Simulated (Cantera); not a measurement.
Input (Python, Cantera) and output of one run.

```python
import numpy as np
import cantera as ct

gas_names = """
    C CCL CCL2 CCL3 CCL4 CH CHCL CHCL3 CH2 CH2CL2 CH3 CH3CL CH4 C2 C2CL2 C2CL4 C2CL6 C2H C2HCL
    C2H2,acetylene C2H2,vinylidene C2H3,vinyl C2H4 C2H5 C2H6 C3 C3H3,propargyl C3H4,allene C3H4,propyne
    C3H4,cyclo- C3H5,allyl C3H6,propylene C3H6,cyclo- C3H7,n-propyl C3H7,i-propyl C3H8 C4 C4H2
    C4H4,1,3-cyclo- C4H6,butadiene C4H6,2-butyne C4H6,cyclo- C4H8,1-butene C4H8,cis2-buten
    C4H8,tr2-butene C4H8,isobutene C4H8,cyclo- C4H9,n-butyl C4H9,i-butyl C4H9,s-butyl C4H9,t-butyl
    C4H10,isobutane C4H10,n-butane C5 C5H6,1,3cyclo- C5H8,cyclo- C5H10,1-pentene C5H10,cyclo-
    C5H11,pentyl C5H11,t-pentyl C5H12,n-pentane C5H12,i-pentane CH3C(CH3)2CH3 C6H2 C6H5,phenyl C6H6
    C6H10,cyclo- C6H12,1-hexene C6H12,cyclo- C6H13,n-hexyl C7H7,benzyl C7H8 C7H14,1-heptene
    C7H15,n-heptyl C7H16,n-heptane C8H8,styrene C8H10,ethylbenz C8H16,1-octene C8H17,n-octyl
    C8H18,isooctane C8H18,n-octane C9H19,n-nonyl C10H8,naphthale C10H21,n-decyl C12H9,o-bipheny
    C12H10,bipheny CL CL2 H HCL H2 Si SiC SiC2 SiC4H12 SiCL SiCL2 SiCL3 SiCL4 SiH SiHCL3 SiH2 SiH2CL2
    SiH3 SiH3CL SiH4 Si2 Si2C Si3
""".split()
cond_names = """
    C(gr) C6H6(L) C7H8(L) C8H18(L),n-octa Si(cr) Si(L) SiC(b)
""".split()


def load(file, names, dense=False):
    # The tables refer to 1 bar. Condensed volumes are neglected.
    table = {s.name: s for s in ct.Species.list_from_file(file)}
    out = []
    for n in names:
        d = dict(table[n].input_data)
        d["thermo"] = dict(d["thermo"], **{"reference-pressure": 1e5})
        if dense:
            d["equation-of-state"] = {"model": "constant-volume", "density": "1e6 g/cm^3"}
        out.append(ct.Species.from_dict(d))
    return out


gas = ct.Solution(thermo="ideal-gas", species=load("nasa_gas.yaml", gas_names))
cond = {s.name: ct.Solution(thermo="fixed-stoichiometry", species=[s], name=s.name)
        for s in load("nasa_condensed.yaml", cond_names, dense=True)}
atoms = {
    'SiH2Cl2': {'Si': 1, 'H': 2, 'CL': 2},
    'C3H8': {'C': 3, 'H': 8},
    'H2': {'H': 2},
}
top_T = {'C(gr)': 4500, 'SiC(b)': 3050}  # K; cautious upper limits of use, not melting points


def equilibrate(T, P, feed):
    n = {}
    for name, mol in feed.items():
        for a, k in atoms[name].items():
            n[a] = n.get(a, 0.0) + k * mol
    gas.TPX = T, P, n
    mass = sum(n.values()) * gas.mean_molecular_weight
    gas.equilibrate("TP")
    valid = [c for c in cond.values() if c.min_temp <= T <= top_T.get(c.name, c.max_temp)]
    mix = ct.Mixture([(gas, mass / gas.mean_molecular_weight)] + [(c, 0.0) for c in valid])
    mix.T, mix.P = T, P
    mix.equilibrate("TP", solver="vcs", rtol=1e-11, max_steps=5000)
    return mix


results = []
feed = {'SiH2Cl2': 1, 'C3H8': 0.14, 'H2': 3.6}  # mol
T = 2125  # K
P = 150  # Pa
mix = equilibrate(T, P, feed)
results.append((T, P, feed, dict(zip(mix.species_names, mix.species_moles))))
x = sorted(zip(gas.X, gas.species_names), reverse=True)
print(f"T = {T:g} K  P = {P:g} Pa  gas = {mix.phase_moles(0):.4g} mol")
print("   x: " + "  ".join(f"{s} {v:.3e}" for v, s in x if v > 0.0001))
print("   condensed (mol): " + ("  ".join(f"{mix.phase(i).name} {mix.phase_moles(i):.4g}"
      for i in range(1, mix.n_phases) if mix.phase_moles(i) > 1e-12) or "none"))
```

It prints:

```
T = 2125 K  P = 150 Pa  gas = 6.757 mol
   x: H2 6.295e-01  HCL 1.931e-01  H 7.439e-02  SiCL2 3.999e-02  Si 3.748e-02  CL 1.675e-02  SiCL 5.956e-03  Si2C 1.684e-03  SiH 5.927e-04  SiC2 1.832e-04  Si2 1.668e-04
   condensed (mol): SiC(b) 0.4052
```

Equilibrium computed with Cantera from the NASA thermochemical tables; the gas is ideal and each condensed phase is pure. The tables' values for SiCl, SiCl3 are old estimates; treat these amounts as uncertain. Gases not in the tables: Si2H6 and higher silanes.
